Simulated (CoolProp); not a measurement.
Vapour-liquid equilibrium of R125 (1) + CF3OCH3 (HFE-143m) (2) at 0.233 MPa; x and y are mole fractions of (1).

Computed with CoolProp (multi-fluid Helmholtz-energy mixture model, Lemmon 2005 and Akasaka 2012; pair parameters Bell 2016).

| x | bubble temperature, mixture model (°C) | bubble temperature, Raoult's law (°C) | y, mixture model | y, Raoult's law |
|---|---|---|---|---|
| 0.05 | -4.6 | -4.9 | 0.108 | 0.123 |
| 0.15 | -8.2 | -8.8 | 0.295 | 0.323 |
| 0.25 | -11.5 | -12.3 | 0.450 | 0.478 |
| 0.35 | -14.6 | -15.4 | 0.576 | 0.600 |
| 0.45 | -17.5 | -18.1 | 0.680 | 0.698 |
| 0.55 | -20.1 | -20.6 | 0.764 | 0.778 |
| 0.65 | -22.5 | -22.9 | 0.834 | 0.843 |
| 0.75 | -24.7 | -25.0 | 0.892 | 0.898 |
| 0.85 | -26.7 | -26.9 | 0.941 | 0.944 |
| 0.95 | -28.6 | -28.6 | 0.982 | 0.983 |

The largest gap from Raoult's law is +0.8 K in bubble temperature, at x = 0.25. No azeotrope shows between x = 0.05 and 0.95.

Pair parameters are fitted to limited data, so mixtures are less certain than the pure fluids.
